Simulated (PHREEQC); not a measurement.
Model water analysis in mmol/kgw, 18 °C, pH 6.94, pe -1.3:

| constituent | mmol/kgw |
|---|---|
| Na | 128 |
| K | 0.786 |
| Ca | 1.98 |
| Mg | 4.37 |
| Cl | 141 |
| S(6) | 4.76 |
| Alkalinity (meq/kgw) | 0.000317 |
| Ba | 0.02 |

Valence states are taken as typed.

All values are PHREEQC results (ion-association model, wateq4f.dat), not measurements.

This is a speciation only: nothing precipitates in the calculation.

Estimate the charge-balance error.

charge-balance error -3.1 %.

In which forms is Ba present?

Ba+2 84 %, BaSO4 16 % of the Ba.

Saturation is exceeded, for instance for Barite; the values hold only as long as no solid forms.
